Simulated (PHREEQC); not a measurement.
Part of a PHREEQC output (Pitzer model, pitzer.dat) (species under 1e-09 mol/kgw left out):

```
Initial solution 1.

-----------------------------Solution composition------------------------------

	Elements           Molality       Moles

	C(4)              2.153e-03   2.153e-03  Equilibrium with CO2(g)
	Cl                2.700e+00   2.700e+00
	K                 3.800e-01   3.800e-01
	Na                2.700e+00   2.700e+00
	S(6)              1.900e-01   1.900e-01

----------------------------Description of solution----------------------------

                                       pH  =   4.299      Charge balance
                                       pe  =   4.000
    Specific Conductance (µS/cm,  25°C)  = 169834
                        Density (g/cm³)  =   1.11720
                               Volume (L)  =   1.06606
                        Activity of water  =   0.899
                 Ionic strength (mol/kgw)  =   3.270e+00
                       Mass of water (kg)  =   1.000e+00
                 Total alkalinity (eq/kg)  =  -1.049e-16
                       Total CO2 (mol/kg)  =   2.153e-03
                       Temperature (°C)  =  25.00
                  Electrical balance (eq)  =  -1.091e-12
 Percent error, 100*(Cat-|An|)/(Cat+|An|)  =  -0.00
                               Iterations  =  19
                         Gamma iterations  =   5
                      Osmotic coefficient  =   0.99048
                         Density of water  =   0.99704
                                  Total H  = 1.110126e+02
                                  Total O  = 5.627059e+01

----------------------------Distribution of species----------------------------

                                                    MacInnes  MacInnes
                                MacInnes       Log       Log       Log    mole V
   Species          Molality    Activity  Molality  Activity     Gamma  cm³/mol

   H+              3.091e-05   5.022e-05    -4.510    -4.299     0.211      0.00
   H2O             5.551e+01   8.989e-01     1.744    -0.046     0.000     18.07
C(4)          2.153e-03
   CO2             2.080e-03   3.401e-03    -2.682    -2.468     0.213     34.43
   HCO3-           7.220e-05   2.773e-05    -4.141    -4.557    -0.416     31.83
Cl            2.700e+00
   Cl-             2.700e+00   1.542e+00     0.431     0.188    -0.243     19.61
K             3.800e-01
   K+              3.800e-01   2.279e-01    -0.420    -0.642    -0.222     10.92
Na            2.700e+00
   Na+             2.700e+00   2.156e+00     0.431     0.334    -0.098      0.56
S(6)          1.900e-01
   SO4-2           1.900e-01   3.947e-03    -0.721    -2.404    -1.682     23.22
   HSO4-           4.130e-05   1.889e-05    -4.384    -4.724    -0.340     41.67

------------------------------Saturation indices-------------------------------

  Phase               SI** log IAP   log K(298 K,   1 atm)

  Arcanite         -1.81     -3.69   -1.88  K2SO4
  Burkeite        -12.63    -13.40   -0.77  Na6CO3(SO4)2
  CO2(g)           -1.00     -2.47   -1.47  CO2	 Pressure   0.1 atm, phi 0.999
  Glaserite        -2.60     -6.40   -3.80  NaK3(SO4)2
  H2O(g)           -1.55     -0.05    1.50  H2O
  Halite           -1.06      0.52    1.58  NaCl
  Kalicinite       -5.60    -15.54   -9.94  KHCO3
  Mirabilite       -0.96     -2.20   -1.24  Na2SO4:10H2O
  Misenite        -36.95    -47.76  -10.81  K8H6(SO4)7
  Nahcolite        -3.82    -14.56  -10.74  NaHCO3
  Natron           -9.57    -10.39   -0.82  Na2CO3:10H2O
  Sylvite          -1.36     -0.45    0.90  KCl
  Thenardite       -1.44     -1.74   -0.30  Na2SO4
  Trona           -13.20    -24.59  -11.38  Na3H(CO3)2:2H2O

**For a gas, SI = log10(fugacity). Fugacity = pressure * phi / 1 atm.
  For ideal gases, phi = 1.
```

Problem. What share of the C does its main species hold, and what mean charge does dissolved C carry?

Solution. CO2 holds 97 % of the C; over all its species the charge per C is -0.03.

This is a speciation only: nothing precipitates in the calculation. Complexes and solids missing from the database can't appear. In brines, pH and single-ion activities rest on the MacInnes convention. Rows of some solids may be left out of the saturation table. The pe isn't typed and stays at its default of 4, so the indices of metals, sulfur and redox gases mean little.
